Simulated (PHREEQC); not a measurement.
Part of a PHREEQC output (ion-association model, wateq4f.dat) (species under 1e-09 mol/kgw left out):

```
Initial solution 1.

-----------------------------Solution composition------------------------------

	Elements           Molality       Moles

	Cl                6.020e-02   6.020e-02
	Ni                2.500e-02   2.500e-02
	Zn                5.100e-03   5.100e-03

----------------------------Description of solution----------------------------

                                       pH  =   5.608      Charge balance
                                       pe  =   4.000
                        Activity of water  =   0.998
                 Ionic strength (mol/kgw)  =   8.652e-02
                       Mass of water (kg)  =   1.000e+00
                 Total alkalinity (eq/kg)  =   3.359e-16
                       Temperature (°C)  =  25.00
                  Electrical balance (eq)  =   8.921e-15
 Percent error, 100*(Cat-|An|)/(Cat+|An|)  =   0.00
                               Iterations  =   6
                                  Total H  = 1.110124e+02
                                  Total O  = 5.550622e+01

----------------------------Distribution of species----------------------------

                                               Log       Log       Log    mole V
   Species          Molality    Activity  Molality  Activity     Gamma  cm³/mol

   H+              2.964e-06   2.464e-06    -5.528    -5.608    -0.080      0.00
   OH-             5.252e-09   4.057e-09    -8.280    -8.392    -0.112     (0)
   H2O             5.551e+01   9.985e-01     1.744    -0.001     0.000     18.07
Cl            6.020e-02
   Cl-             5.822e-02   4.511e-02    -1.235    -1.346    -0.111     (0)
   NiCl+           1.311e-03   1.035e-03    -2.882    -2.985    -0.103     (0)
   ZnCl+           3.102e-04   2.418e-04    -3.508    -3.617    -0.108     (0)
   NiCl2           1.662e-04   1.695e-04    -3.779    -3.771     0.009     (0)
   ZnCl2           1.120e-05   1.142e-05    -4.951    -4.942     0.009     (0)
   ZnOHCl          1.182e-06   1.206e-06    -5.927    -5.919     0.009     (0)
   ZnCl3-          7.416e-07   5.780e-07    -6.130    -6.238    -0.108     (0)
   ZnCl4-2         3.318e-08   1.307e-08    -7.479    -7.884    -0.405     (0)
Ni            2.500e-02
   Ni+2            2.352e-02   9.136e-03    -1.629    -2.039    -0.411     (0)
   NiCl+           1.311e-03   1.035e-03    -2.882    -2.985    -0.103     (0)
   NiCl2           1.662e-04   1.695e-04    -3.779    -3.771     0.009     (0)
   NiOH+           6.474e-07   5.111e-07    -6.189    -6.292    -0.103     (0)
Zn            5.100e-03
   Zn+2            4.776e-03   1.991e-03    -2.321    -2.701    -0.380     (0)
   ZnCl+           3.102e-04   2.418e-04    -3.508    -3.617    -0.108     (0)
   ZnCl2           1.120e-05   1.142e-05    -4.951    -4.942     0.009     (0)
   ZnOHCl          1.182e-06   1.206e-06    -5.927    -5.919     0.009     (0)
   ZnOH+           1.121e-06   8.849e-07    -5.950    -6.053    -0.103     (0)
   ZnCl3-          7.416e-07   5.780e-07    -6.130    -6.238    -0.108     (0)
   ZnCl4-2         3.318e-08   1.307e-08    -7.479    -7.884    -0.405     (0)
   Zn(OH)2         4.037e-09   4.118e-09    -8.394    -8.385     0.009     (0)

------------------------------Saturation indices-------------------------------

  Phase               SI** log IAP   log K(298 K,   1 atm)

  Bunsenite        -3.27      9.18   12.45  NiO
  H2(g)           -19.22    -22.37   -3.15  H2
  H2O(g)           -1.51     -0.00    1.51  H2O
  Ni(OH)2          -1.62      9.18   10.80  Ni(OH)2
  O2(g)           -44.76    -47.65   -2.89  O2
  Zincite(c)       -2.62      8.52   11.14  ZnO
  Zn(OH)2-a        -3.94      8.51   12.45  Zn(OH)2
  Zn(OH)2-b        -3.24      8.51   11.75  Zn(OH)2
  Zn(OH)2-c        -3.69      8.51   12.20  Zn(OH)2
  Zn(OH)2-e        -2.99      8.51   11.50  Zn(OH)2
  Zn(OH)2-g        -3.20      8.51   11.71  Zn(OH)2
  Zn2(OH)3Cl       -5.12     10.08   15.20  Zn2(OH)3Cl
  Zn5(OH)8Cl2      -9.83     28.67   38.50  Zn5(OH)8Cl2
  ZnCl2           -12.42     -5.39    7.03  ZnCl2
  ZnMetal         -36.46    -10.70   25.76  Zn
  ZnO(a)           -2.79      8.52   11.31  ZnO

**For a gas, SI = log10(fugacity). Fugacity = pressure * phi / 1 atm.
  For ideal gases, phi = 1.
```

Task: What share of the Cl does its main species hold, and what mean charge does dissolved Cl carry?

Result: Cl- holds 97 % of the Cl; over all its species the charge per Cl is -0.94.

This is a speciation only: nothing precipitates in the calculation. Species that the database lacks are ignored. Rows of some solids may be left out of the saturation table. The pe isn't typed and stays at its default of 4, so the indices of metals, sulfur and redox gases mean little.
